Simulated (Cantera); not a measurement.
A closed system holds: 1 mol Si₃N₄, a varied amount of CO₂, 29 mol N₂, held at 40.0 Pa.

These are equilibrium values from Cantera (NASA tables, ideal gas, pure condensed phases), not measurements of a reactor. Candidate condensed phases: C, Si, SiC, SiO₂, Si₂N₂O, Si₃N₄; 34 gas species. Mutual solubility and eutectic melting of coexisting phases are not modelled. The tables hold silica as quartz up to 1696 K and as liquid above; real silica turns to tridymite and cristobalite and melts near 1996 K. Equilibrium is a limit: real reactors are often held back by kinetics, nucleation or transport.

Problem. What condenses at these points (T in K, n(CO₂) in mol): (1398, 0.57); (1298, 0.73); (1898, 1.2); (1398, 1); (1598, 1.2); (1098, 0.57); (1098, 1.4); (1298, 1.5)?

Solution. 
| T (K) | n(CO₂) in mol | condensed phases | Si condensed (%) |
|---|---|---|---|
| 1398 | 0.57 | SiC + Si₂N₂O + Si₃N₄ | 100.0 |
| 1298 | 0.73 | C + SiC + Si₂N₂O | 100.0 |
| 1898 | 1.2 | SiC | 16.9 |
| 1398 | 1 | SiC + Si₂N₂O | 99.8 |
| 1598 | 1.2 | SiC + Si₂N₂O | 49.9 |
| 1098 | 0.57 | C + Si₂N₂O + Si₃N₄ | 100.0 |
| 1098 | 1.4 | C + Si₂N₂O | 100.0 |
| 1298 | 1.5 | C + Si₂N₂O | 100.0 |
